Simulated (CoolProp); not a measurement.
A simple Rankine cycle with 1-butene: condensing at 319.15 K, boiler at 3.45 MPa, turbine inlet 415.3 K, turbine efficiency 0.6, pump efficiency 0.7, no recuperator. Each further row changes one setting.

Values from CoolProp's reference Helmholtz-energy equation of state, Lemmon 2005. It is a short technical equation, of lower accuracy than the large ones.

| case | thermal efficiency (%) | net work (kJ/kg) | heat in (kJ/kg) | turbine exit temperature (K) | volume ratio over the turbine |
|---|---|---|---|---|---|
| as stated | 9.0 | 37.6 | 418 | 343.8 | 8.96 |
| turbine inlet 435.3 K | 9.4 | 45.3 | 484 | 374.9 | 7.79 |
| condensing temperature 311.15 K | 9.8 | 42.9 | 438 | 338.8 | 11.1 |
| boiler pressure 2.42 MPa | 8.2 | 38.2 | 468 | 370.0 | 5.07 |
| turbine efficiency 0.5 | 7.2 | 30.1 | 418 | 347.8 | 9.11 |
